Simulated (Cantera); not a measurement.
Cantera run, input and output.

```python
import numpy as np
import cantera as ct

gas = ct.Solution("gri30.yaml")
gas.TPX = 398, 1100000, {'C2H4': 1, 'O2': 2.14, 'N2': 8.06}
inlet = ct.Reservoir(gas, clone=True)
gas.equilibrate("HP")  # start burning
reactor = ct.IdealGasConstPressureReactor(gas, energy="on", clone=False)
exhaust = ct.Reservoir(gas, clone=True)
tau = [0.075, 0.031, 0.012, 0.005, 0.002, 0.00083, 0.00033, 0.00014, 5.5e-05, 2.2e-05, 9e-06, 3.7e-06][0]
for a, b in ((inlet, reactor), (reactor, exhaust)):
    ct.MassFlowController(a, b, mdot=lambda t: reactor.mass / tau)
net = ct.ReactorNet([reactor])
show = ['C2H4', 'O2', 'NO', 'CH2O', 'OH', 'CO2', 'C2H6']

rows = []
print(f"{'tau/s':>10s}{'T/K':>9s}" + "".join(f"{s:>11s}" for s in show))
for tau in [0.075, 0.031, 0.012, 0.005, 0.002, 0.00083, 0.00033, 0.00014, 5.5e-05, 2.2e-05, 9e-06, 3.7e-06]:
    net.initial_time = 0.0
    net.advance(30 * tau)
    before = gas.X
    net.advance(40 * tau)
    drift = np.max(np.abs(gas.X - before) / (gas.X + 1e-9))
    rows.append([gas.T, *gas[show].X, drift])
    print(f"{tau:10.3e}{gas.T:9.1f}" + "".join(f"{x:11.3e}" for x in gas[show].X))
```

Output:

```
     tau/s      T/K       C2H4         O2         NO       CH2O         OH        CO2       C2H6
 7.500e-02   2327.6  6.964e-07  2.167e-05  1.315e-04  2.359e-07  4.172e-04  6.133e-02  4.341e-11
 3.100e-02   2326.3  1.544e-06  4.001e-05  1.680e-04  4.873e-07  4.635e-04  6.135e-02  1.613e-10
 1.200e-02   2323.9  3.450e-06  8.010e-05  2.201e-04  1.018e-06  5.505e-04  6.136e-02  5.814e-10
 5.000e-03   2320.4  6.898e-06  1.508e-04  2.740e-04  1.906e-06  6.795e-04  6.137e-02  1.616e-09
 2.000e-03   2314.7  1.364e-05  2.865e-04  3.286e-04  3.485e-06  8.833e-04  6.134e-02  3.976e-09
 8.300e-04   2306.3  2.555e-05  5.215e-04  3.724e-04  5.978e-06  1.162e-03  6.121e-02  8.251e-09
 3.300e-04   2293.0  4.913e-05  9.712e-04  4.029e-04  1.029e-05  1.549e-03  6.087e-02  1.647e-08
 1.400e-04   2274.6  9.224e-05  1.744e-03  4.092e-04  1.705e-05  1.977e-03  6.018e-02  3.188e-08
 5.500e-05   2243.8  1.946e-04  3.388e-03  3.781e-04  3.050e-05  2.447e-03  5.858e-02  7.507e-08
 2.200e-05   2192.1  4.564e-04  6.930e-03  2.875e-04  5.827e-05  2.752e-03  5.498e-02  2.362e-07
 9.000e-06   2073.0  1.496e-03  1.706e-02  1.154e-04  1.380e-04  2.401e-03  4.530e-02  1.711e-06
 3.700e-06    398.0  8.929e-02  1.911e-01  8.799e-20  6.763e-17  7.940e-26  4.618e-16  6.784e-18
```

Cantera simulation using GRI-Mech 3.0 (53 species, 325 reactions); the numbers are that mechanism's predictions, not measurements. GRI-Mech 3.0 was tuned for natural gas; its chemistry of ethylene as a main component is partial and can be far from experiment.
